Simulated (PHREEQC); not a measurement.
0.26 g of hydrous ferric oxide (600 m²/g; 0.2 weak and 0.005 strong sites per Fe, Dzombak-Morel constants, diffuse double layer) in 1 kg of water with 0.005 mol/kgw of an inert sodium salt and 9.2e-07 mol MnCl2, 3e-06 mol NaF and 0.00037 mol CdCl2, at 25 °C; the pH is set by adding NaOH or the inert anion's acid. The system is closed to oxygen. CO2 from the air is kept out. Precipitation was switched off in this run.

The numbers come from PHREEQC with the ion-association model, wateq4f.dat.

| pH | Mn sorbed (%) | F sorbed (%) | Cd sorbed (%) | surface charge σ (C/m²) | surface potential ψ (mV) |
|---|---|---|---|---|---|
| 3 | 0.0 | 95.9 | 0.0 | 0.309 | 211 |
| 3.67 | 0.0 | 96.8 | 0.0 | 0.231 | 200 |
| 4.33 | 0.0 | 94.9 | 0.0 | 0.156 | 181 |
| 5 | 0.1 | 88.7 | 0.4 | 0.096 | 156 |
| 5.67 | 0.4 | 73.5 | 2.6 | 0.056 | 129 |
| 6.33 | 1.0 | 46.2 | 5.4 | 0.031 | 99 |
| 7 | 5.5 | 21.8 | 19.1 | 0.018 | 74 |
| 7.67 | 19.4 | 9.9 | 47.7 | 0.014 | 63 |
| 8.33 | 37.4 | 3.4 | 68.9 | 0.012 | 56 |
| 9 | 51.1 | 0.8 | 78.7 | 0.010 | 51 |
| 9.67 | 60.8 | 0.2 | 81.5 | 0.009 | 45 |
| 10.33 | 77.2 | 0.0 | 81.6 | 0.006 | 32 |
| 11 | 93.5 | 0.0 | 80.6 | 0.001 | 4 |

Along this series the solution becomes supersaturated in solids that the run did not let form, among them Cd(OH)2. The oxide is taken as insoluble; below pH 4 it would dissolve.
